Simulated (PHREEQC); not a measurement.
PHREEQC input (ion-association model, phreeqc.dat):

```
SOLUTION 1
  temp 25
  units mol/kgw
  pH 7 charge
  S(6) 0.1004
  Zn 0.1
  Mg 0.0004
  F 0.00014
  Na 0.05314
  Cl 0.053
END
```

Output (species under 1e-08 mol/kgw left out):

```
Initial solution 1.

-----------------------------Solution composition------------------------------

	Elements           Molality       Moles

	Cl                5.300e-02   5.300e-02
	F                 1.400e-04   1.400e-04
	Mg                4.000e-04   4.000e-04
	Na                5.314e-02   5.314e-02
	S(6)              1.004e-01   1.004e-01
	Zn                1.000e-01   1.000e-01

----------------------------Description of solution----------------------------

                                       pH  =   5.442      Charge balance
                                       pe  =   4.000
    Specific Conductance (µS/cm,  25°C)  = 12230
                        Density (g/cm³)  =   1.01532
                               Volume (L)  =   1.00392
                        Activity of water  =   0.996
                 Ionic strength (mol/kgw)  =   2.635e-01
                       Mass of water (kg)  =   1.000e+00
                 Total alkalinity (eq/kg)  =   9.093e-16
                       Temperature (°C)  =  25.00
                  Electrical balance (eq)  =  -9.017e-13
 Percent error, 100*(Cat-|An|)/(Cat+|An|)  =  -0.00
                               Iterations  =   8
                                  Total H  = 1.110125e+02
                                  Total O  = 5.590783e+01

----------------------------Distribution of species----------------------------

                                               Log       Log       Log    mole V
   Species          Molality    Activity  Molality  Activity     Gamma  cm³/mol

   H+              4.597e-06   3.618e-06    -5.338    -5.442    -0.104      0.00
   H2O             5.551e+01   9.958e-01     1.744    -0.002     0.000     18.07
Cl            5.300e-02
   Cl-             5.094e-02   3.541e-02    -1.293    -1.451    -0.158     18.52
   ZnCl+           1.948e-03   1.359e-03    -2.710    -2.867    -0.156    -14.57
   ZnCl2           4.743e-05   5.040e-05    -4.324    -4.298     0.026    102.03
   ZnOHCl          4.331e-06   4.602e-06    -5.363    -5.337     0.026     (0)
   ZnCl3-          2.870e-06   2.003e-06    -5.542    -5.698    -0.156     15.39
   ZnCl4-2         1.315e-07   3.554e-08    -6.881    -7.449    -0.568    147.83
F             1.400e-04
   F-              1.158e-04   7.926e-05    -3.936    -4.101    -0.165     -0.86
   ZnF+            2.167e-05   1.596e-05    -4.664    -4.797    -0.133     (0)
   NaF             1.590e-06   1.689e-06    -5.799    -5.772     0.026      7.26
   MgF+            5.360e-07   3.805e-07    -6.271    -6.420    -0.149    -10.33
   HF              4.047e-07   4.301e-07    -6.393    -6.366     0.026     12.50
Mg            4.000e-04
   Mg+2            2.249e-04   7.265e-05    -3.648    -4.139    -0.491    -20.82
   MgSO4           1.746e-04   1.855e-04    -3.758    -3.732     0.026      5.84
   MgF+            5.360e-07   3.805e-07    -6.271    -6.420    -0.149    -10.33
Na            5.314e-02
   Na+             5.037e-02   3.704e-02    -1.298    -1.431    -0.133     -0.85
   NaSO4-          2.772e-03   2.022e-03    -2.557    -2.694    -0.137     18.19
   NaF             1.590e-06   1.689e-06    -5.799    -5.772     0.026      7.26
S(6)          1.004e-01
   SO4-2           4.129e-02   1.089e-02    -1.384    -1.963    -0.579     16.33
   ZnSO4           3.427e-02   3.641e-02    -1.465    -1.439     0.026     21.71
   Zn(SO4)2-2      1.094e-02   3.224e-03    -1.961    -2.492    -0.531     -9.36
   NaSO4-          2.772e-03   2.022e-03    -2.557    -2.694    -0.137     18.19
   MgSO4           1.746e-04   1.855e-04    -3.758    -3.732     0.026      5.84
   HSO4-           5.201e-06   3.832e-06    -5.284    -5.417    -0.133     40.71
Zn            1.000e-01
   Zn+2            5.276e-02   1.426e-02    -1.278    -1.846    -0.568    -24.40
   ZnSO4           3.427e-02   3.641e-02    -1.465    -1.439     0.026     21.71
   Zn(SO4)2-2      1.094e-02   3.224e-03    -1.961    -2.492    -0.531     -9.36
   ZnCl+           1.948e-03   1.359e-03    -2.710    -2.867    -0.156    -14.57
   ZnCl2           4.743e-05   5.040e-05    -4.324    -4.298     0.026    102.03
   ZnF+            2.167e-05   1.596e-05    -4.664    -4.797    -0.133     (0)
   ZnOH+           5.841e-06   4.303e-06    -5.233    -5.366    -0.133     (0)
   ZnOHCl          4.331e-06   4.602e-06    -5.363    -5.337     0.026     (0)
   ZnCl3-          2.870e-06   2.003e-06    -5.542    -5.698    -0.156     15.39
   ZnCl4-2         1.315e-07   3.554e-08    -6.881    -7.449    -0.568    147.83
   Zn(OH)2         1.280e-08   1.360e-08    -7.893    -7.866     0.026     (0)

------------------------------Saturation indices-------------------------------

  Phase               SI** log IAP   log K(298 K,   1 atm)

  H2(g)           -18.93    -22.03   -3.10  H2
  H2O(g)           -1.50     -0.00    1.50  H2O
  Halite           -4.45     -2.88    1.57  NaCl
  O2(g)           -45.43    -48.32   -2.89  O2
  Zn(OH)2(e)       -2.47      9.03   11.50  Zn(OH)2

**For a gas, SI = log10(fugacity). Fugacity = pressure * phi / 1 atm.
  For ideal gases, phi = 1.
```

Precipitation was switched off in this run. Rows of some solids may be left out of the saturation table. The pe isn't typed and stays at its default of 4, so the indices of metals, sulfur and redox gases mean little. The printed conductance leaves out ions that have no diffusion coefficient in the database.
